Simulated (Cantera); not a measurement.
What does this Cantera script print?

```python
import numpy as np
import cantera as ct

gas_names = """
    H2O2 H
""".split()
cond_names = """
    Cr2N(s) Cr2O3(s) Cr2O3(L) CrN(s)
""".split()


# ... load() reads the species with a 1 bar reference pressure and builds the phases ...
species = {s.name: s for s in load("nasa_gas.yaml", gas_names) + load("nasa_condensed.yaml", cond_names)}
# Each term lists the table entries of one substance; the one whose range holds T is used.
reactions = {
    '4 Cr2N + 3 H2O2(g) = 2 Cr2O3 + 6 H(g) + 4 CrN':
        [(-4, ['Cr2N(s)']), (-3, ['H2O2']), (2, ['Cr2O3(s)', 'Cr2O3(L)']), (6, ['H']), (4, ['CrN(s)'])],
}


def pick(names, T):
    return next(species[n] for n in names if species[n].thermo.min_temp <= T <= species[n].thermo.max_temp)


results = []
for label, terms in reactions.items():
    print(label)
    print("     T/K   dH/kJ  dS/(J/K)   dG/kJ   log10 K")
    for T in [300, 923, 998, 1073, 1148, 1223, 1298, 1373, 1448, 1523, 1598]:
        used = [(nu, pick(names, T)) for nu, names in terms]
        dH = sum(nu * s.thermo.h(T) for nu, s in used) / 1e6
        dS = sum(nu * s.thermo.s(T) for nu, s in used) / 1e3
        dG = dH - T * dS / 1e3
        logK = -dG * 1e6 / (ct.gas_constant * T * np.log(10))
        results.append((label, T, dH, dS, dG, logK, [s.name for _, s in used]))
        print(f"{T:8g} {dH:8.1f} {dS:8.1f} {dG:8.1f} {logK:8.2f}")
```

It prints:

```
4 Cr2N + 3 H2O2(g) = 2 Cr2O3 + 6 H(g) + 4 CrN
     T/K   dH/kJ  dS/(J/K)   dG/kJ   log10 K
     300   -520.0     34.6   -530.4    92.34
     923   -463.4    147.6   -599.6    33.93
     998   -460.0    151.2   -610.8    31.97
    1073   -457.1    153.9   -622.3    30.29
    1148   -454.9    155.9   -633.9    28.84
    1223   -453.3    157.3   -645.6    27.57
    1298   -452.3    158.1   -657.5    26.46
    1373   -451.9    158.4   -669.3    25.46
    1448   -452.0    158.3   -681.2    24.57
    1523   -452.6    157.9   -693.1    23.77
    1598   -453.8    157.1   -704.9    23.04
```

Standard-state values (1 bar) from the NASA 1993 polynomials, evaluated with Cantera. Condensed species are held in their standard states even where they would react or evaporate.
